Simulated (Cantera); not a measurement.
Dilute partial oxidation

An isothermal, constant-pressure homogeneous reactor starts with 0.209 % C2H6, 0.229 % O2, 99.6 % N2, at 1125 K and 1.01 bar.

Cantera simulation using GRI-Mech 3.0 (53 species, 325 reactions); the numbers are that mechanism's predictions, not measurements.

| t (s) | x C2H6 | x O2 | x NO2 | x H2O2 | x C2H4 | x CH4 |
|---|---|---|---|---|---|---|
| 3.00e-5 | 0.00209 | 0.00229 | <1e-12 | <1e-12 | 2.27e-11 | 5.03e-11 |
| 0.000144 | 0.00209 | 0.00229 | <1e-12 | <1e-12 | 1.67e-9 | 1.15e-9 |
| 0.000695 | 0.00209 | 0.00229 | <1e-12 | <1e-12 | 1.45e-7 | 2.54e-8 |
| 0.00334 | 0.00208 | 0.00229 | <1e-12 | 8.52e-9 | 1.38e-5 | 4.55e-7 |
| 0.0161 | 0.00138 | 0.00217 | <1e-12 | 1.19e-7 | 0.000642 | 2.31e-5 |
| 0.0775 | 5.88e-5 | 0.000987 | 5.76e-12 | 1.15e-8 | 0.000957 | 0.000288 |
| 0.373 | 1.09e-5 | 0.000233 | 3.37e-12 | 6.87e-10 | 0.000359 | 0.000411 |
| 1.79 | 2.81e-6 | 5.67e-5 | 1.20e-12 | 8.97e-11 | 0.000170 | 0.000434 |
| 8.63 | 6.98e-7 | 1.28e-5 | <1e-12 | 9.27e-12 | 9.37e-5 | 0.000443 |
| 41.6 | 1.74e-7 | 2.27e-6 | <1e-12 | <1e-12 | 6.65e-5 | 0.000446 |
| 200 | 6.53e-8 | 1.67e-7 | <1e-12 | <1e-12 | 5.90e-5 | 0.000448 |
x: mole fraction; the columns are a selection and need not sum to one.

Equilibrium at this temperature and pressure: C2H6 <1e-12, O2 <1e-12, NO2 <1e-12, H2O2 <1e-12, C2H4 <1e-12, CH4 6.49e-9 (gas phase only).
